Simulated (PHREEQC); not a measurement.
Model water analysis in mg/kgw, 20 °C, pH 2.45, pe 8:

```tsv
constituent	mg/kgw
Na	130
K	332
Ca	89.6
Mg	87.2
Cl	334
S(6) as SO4	1150
Ni	15.4
Sr	0.63
```

Cl is adjusted to close the charge balance.
Valence states are taken as typed.

The numbers come from PHREEQC with the ion-association model, wateq4f.dat.

```tsv
quantity	before	after
ionic strength (mol/kgw)	0.0391	0.0565
SO4-2 (mol/kgw)	0.00831	0.00831
Mg+2 (mol/kgw)	0.00250	0.00264
Ca+2 (mol/kgw)	0.00159	0.00168
HSO4- (mol/kgw)	0.00153	0.00142
MgSO4 (mol/kgw)	0.00109	0.000945
SI of Gypsum (CaSO4:2H2O)	-0.90	-0.96
SI of Celestite (SrSO4)	-1.34	-1.40
```

Question: Which change was made?
(A) all concentrations times 3 at the same typed pH
(B) K from 332 to 996 mg/kgw
(C) temperature from 20 to 60 °C at the same typed pH

Answer: B, K from 332 to 996 mg/kgw

Precipitation was switched off in this run.
